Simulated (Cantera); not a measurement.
An isothermal, constant-pressure homogeneous reactor starts with 1.25 % C₂H₆, 2.31 % O₂, 96.4 % N₂, at 1275 K and 1.01 bar.

Detailed kinetics in Cantera: GRI-Mech 3.0 (53 species, 325 reactions). The temperature is held fixed by assumption; the heat of reaction is taken as removed at once.

One state of this run: x C₂H₆ = 3.90e-7; x O₂ = 1.87e-5; x HCO = 2.31e-11; x NO = 8.07e-9; x O = 5.72e-11; x H₂ = 0.0138. x: mole fraction; the columns are a selection and need not sum to one.

Q: Which value of t (s) does it belong to?
(A) 1.45
(B) 50.0
(C) 3.52e-5
(D) 0.000207

A: A, 1.45
